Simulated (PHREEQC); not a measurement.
Make-up at 29 °C: 110 mmol/kgw Mg(NO3)2. Closed to the air; pH follows from the charge balance.

Model: ion-association model, wateq4f.dat, run in PHREEQC.

Each row changes one thing in this solution. Precipitation was switched off in this run.

```json
[
 {"case": "as made", "MgOH+ (mol/kgw)": "5.29e-7", "SI of Brucite (Mg(OH)2)": "-5.35"},
 {"case": "temperature from 29 to 80 °C", "MgOH+ (mol/kgw)": "___", "SI of Brucite (Mg(OH)2)": "___"},
 {"case": "0.028 mol/kgw Ba(NO3)2 added", "MgOH+ (mol/kgw)": "___", "SI of Brucite (Mg(OH)2)": "-5.36"},
 {"case": "Mg(NO3)2 from 0.11 to 0.099 mol/kgw", "MgOH+ (mol/kgw)": "5.02e-7", "SI of Brucite (Mg(OH)2)": "-5.35"},
 {"case": "Mg(NO3)2 from 0.11 to 0.55 mol/kgw", "MgOH+ (mol/kgw)": "1.39e-6", "SI of Brucite (Mg(OH)2)": "-5.35"},
 {"case": "temperature from 29 to 30 °C", "MgOH+ (mol/kgw)": "5.53e-7", "SI of Brucite (Mg(OH)2)": "-5.33"}
]
```

Question: Fill in the missing entries.

Answer: 
- temperature from 29 to 80 °C, MgOH+ (mol/kgw): 3.55e-6
- temperature from 29 to 80 °C, SI of Brucite (Mg(OH)2): -4.17
- 0.028 mol/kgw Ba(NO3)2 added, MgOH+ (mol/kgw): 5.25e-7

The ionic strength passes 0.7 mol/kgw, the rough limit of the ion-association models, in Mg(NO3)2 from 0.11 to 0.55 mol/kgw. Constants without temperature data keep their 25 °C values here.
